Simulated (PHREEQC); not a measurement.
A solution holds 0.19 mol SrCl2, 6.9e-05 mol Mg(NO3)2 and 0.0086 mol MgSO4 per kg of water, at 20 °C. Closed to the air; pH follows from the charge balance.

Equilibrium calculation in PHREEQC: ion-association model, phreeqc.dat.

```csv
quantity,before,after
pH,6.90,2.40
ionic strength (mol/kgw),0.584,0.589
Mg+2 (mol/kgw),0.00838,0.00839
SO4-2 (mol/kgw),0.00337,0.00326
MgSO4 (mol/kgw),0.000290,0.000280
HSO4- (mol/kgw),9.80e-9,0.000296
```

What was changed between the two runs?
A. Mg(NO3)2 replaced by Mn(NO3)2 at the same molality
B. Mg(NO3)2 left out
C. temperature from 20 to 45 °C
D. 0.0055 mol/kgw HNO3 added
E. SrCl2 from 0.19 to 0.038 mol/kgw

D, 0.0055 mol/kgw HNO3 added

Precipitation was switched off in this run. Some of these states are supersaturated (in Celestite, for instance).
